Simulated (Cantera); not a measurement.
A perfectly stirred reactor is fed with CH4 : H2O = 1 : 1.4 (molar parts), at 3.65 atm; it is held at 1398 K, and followed from long to short residence time.

Detailed kinetics in Cantera: GRI-Mech 3.0 (53 species, 325 reactions).

Problem. What does this change do: temperature 1398 to 1573 K?

Solution. 
```json
[
 {"quantity": "x(CH4) at τ = 2.60 s", "before": "0.250", "after": "0.0996"},
 {"quantity": "x(H2O) at τ = 2.60 s", "before": "0.504", "after": "0.286"},
 {"quantity": "x(H2O2) at τ = 2.60 s", "before": "<1e-12", "after": "<1e-12"},
 {"quantity": "x(H2) at τ = 2.60 s", "before": "0.180", "after": "0.463"},
 {"quantity": "x(CH2O) at τ = 2.60 s", "before": "9.49e-7", "after": "6.07e-7"},
 {"quantity": "x(CH4) at τ = 46.0 ms", "before": "0.406", "after": "0.235"},
 {"quantity": "x(H2O) at τ = 46.0 ms", "before": "0.580", "after": "0.502"},
 {"quantity": "x(H2O2) at τ = 46.0 ms", "before": "<1e-12", "after": "<1e-12"},
 {"quantity": "x(H2) at τ = 46.0 ms", "before": "0.00937", "after": "0.195"},
 {"quantity": "x(CH2O) at τ = 46.0 ms", "before": "1.79e-6", "after": "4.42e-6"}
]
```

Problem. What does this change do: temperature 1398 to 2050 K?

Solution. 
```json
[
 {"quantity": "x(CH4) at τ = 2.60 s", "before": "0.250", "after": "0.00113"},
 {"quantity": "x(H2O) at τ = 2.60 s", "before": "0.504", "after": "0.0868"},
 {"quantity": "x(H2O2) at τ = 2.60 s", "before": "<1e-12", "after": "1.00e-11"},
 {"quantity": "x(H2) at τ = 2.60 s", "before": "0.180", "after": "0.685"},
 {"quantity": "x(CH2O) at τ = 2.60 s", "before": "9.49e-7", "after": "2.77e-7"},
 {"quantity": "x(CH4) at τ = 46.0 ms", "before": "0.406", "after": "0.0123"},
 {"quantity": "x(H2O) at τ = 46.0 ms", "before": "0.580", "after": "0.136"},
 {"quantity": "x(H2O2) at τ = 46.0 ms", "before": "<1e-12", "after": "2.63e-11"},
 {"quantity": "x(H2) at τ = 46.0 ms", "before": "0.00937", "after": "0.639"},
 {"quantity": "x(CH2O) at τ = 46.0 ms", "before": "1.79e-6", "after": "1.15e-6"}
]
```
